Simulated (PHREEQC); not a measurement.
Part of a PHREEQC output (ion-association model, phreeqc.dat) (species under 1e-09 mol/kgw left out):

```
Initial solution 1.

-----------------------------Solution composition------------------------------

	Elements           Molality       Moles

	C(4)              1.346e-05   1.346e-05  Equilibrium with CO2(g)
	F                 1.990e-01   1.990e-01
	N(-3)             1.220e-02   1.220e-02
	S(6)              6.900e-04   6.900e-04
	Si                2.300e-03   2.300e-03

----------------------------Description of solution----------------------------

                                       pH  =   1.967      Charge balance
                                       pe  =   4.000
    Specific Conductance (µS/cm,  25°C)  = 5304
                        Density (g/cm³)  =   0.99888
                               Volume (L)  =   1.00544
                        Activity of water  =   0.997
                 Ionic strength (mol/kgw)  =   2.715e-02
                       Mass of water (kg)  =   1.000e+00
                 Total alkalinity (eq/kg)  =  -1.882e-01
                       Total CO2 (mol/kg)  =   1.346e-05
                       Temperature (°C)  =  25.00
                  Electrical balance (eq)  =  -3.465e-12
 Percent error, 100*(Cat-|An|)/(Cat+|An|)  =  -0.00
                               Iterations  =  22
                                  Total H  = 1.112402e+02
                                  Total O  = 5.550900e+01

----------------------------Distribution of species----------------------------

                                               Log       Log       Log    mole V
   Species          Molality    Activity  Molality  Activity     Gamma  cm³/mol

   H+              1.229e-02   1.079e-02    -1.910    -1.967    -0.057      0.00
   H2O             5.551e+01   9.965e-01     1.744    -0.002     0.000     18.07
C(4)          1.346e-05
   CO2             1.346e-05   1.355e-05    -4.871    -4.868     0.003     34.43
F             1.990e-01
   HF              1.593e-01   1.603e-01    -0.798    -0.795     0.003     12.50
   F-              1.165e-02   9.903e-03    -1.934    -2.004    -0.071     -1.19
   HF2-            7.123e-03   6.091e-03    -2.147    -2.215    -0.068     22.19
   SiF6-2          2.300e-03   1.251e-03    -2.638    -2.903    -0.265     43.07
N(-3)         1.220e-02
   NH4+            1.217e-02   1.026e-02    -1.915    -1.989    -0.074     18.07
   NH4SO4-         3.307e-05   2.828e-05    -4.481    -4.549    -0.068     37.80
S(6)          6.900e-04
   SO4-2           3.944e-04   2.139e-04    -3.404    -3.670    -0.266     15.01
   HSO4-           2.625e-04   2.245e-04    -3.581    -3.649    -0.068     40.40
   NH4SO4-         3.307e-05   2.828e-05    -4.481    -4.549    -0.068     37.80
Si            2.300e-03
   SiF6-2          2.300e-03   1.251e-03    -2.638    -2.903    -0.265     43.07

------------------------------Saturation indices-------------------------------

  Phase               SI** log IAP   log K(298 K,   1 atm)

  Chalcedony       -9.64    -13.19   -3.55  SiO2
  CO2(g)           -3.40     -4.87   -1.47  CO2	 Pressure   0.0 atm, phi 1.000
  H2(g)           -11.98    -15.08   -3.10  H2
  H2O(g)           -1.50     -0.00    1.50  H2O
  NH3(g)          -11.06     -9.27    1.80  NH3
  O2(g)           -59.32    -62.22   -2.89  O2
  Quartz           -9.21    -13.19   -3.98  SiO2
  SiO2(a)         -10.48    -13.19   -2.71  SiO2

**For a gas, SI = log10(fugacity). Fugacity = pressure * phi / 1 atm.
  For ideal gases, phi = 1.
```

Question: What share of the F does its main species hold, and what mean charge does dissolved F carry?

Answer: HF holds 80 % of the F; over all its species the charge per F is -0.12.

Precipitation was switched off in this run. SiF6-2 is the database's only silicon fluoride. Rows of some solids may be left out of the saturation table. The pe isn't typed and stays at its default of 4, so the indices of metals, sulfur and redox gases mean little. The printed conductance leaves out ions that have no diffusion coefficient in the database.
